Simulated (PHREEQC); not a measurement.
0.073 g of hydrous ferric oxide (600 m²/g; 0.2 weak and 0.005 strong sites per Fe, Dzombak-Morel constants, diffuse double layer) in 1 kg of water with 0.005 mol/kgw of an inert sodium salt and 0.002 mmol/kgw SrCl2 and 0.00045 mmol/kgw CuSO4, at 25 °C; the pH is set by adding NaOH or the inert anion's acid. Oxygen alone is held at its pressure in air (log pO2 = -0.68). The system is closed to CO2. Precipitation was switched off in this run.

The series has 17 steps of pH, from 3 to 9.

Computed with PHREEQC (ion-association model, wateq4f.dat).

Task: Near which pH is half of the Sr sorbed, and on which side is more sorbed?

Result: Near pH 8.5, with more sorbed at higher pH.

Task: Near which pH is half of the S sorbed, and on which side is more sorbed?

Result: Near pH 6.4, with more sorbed at lower pH.

Task: Near which pH is half of the Cu sorbed, and on which side is more sorbed?

Result: Near pH 5.2, with more sorbed at higher pH.

The database's constant for dissolved Cu(OH)2 is higher than later reviews accept. The oxide is taken as insoluble; below pH 4 it would dissolve.
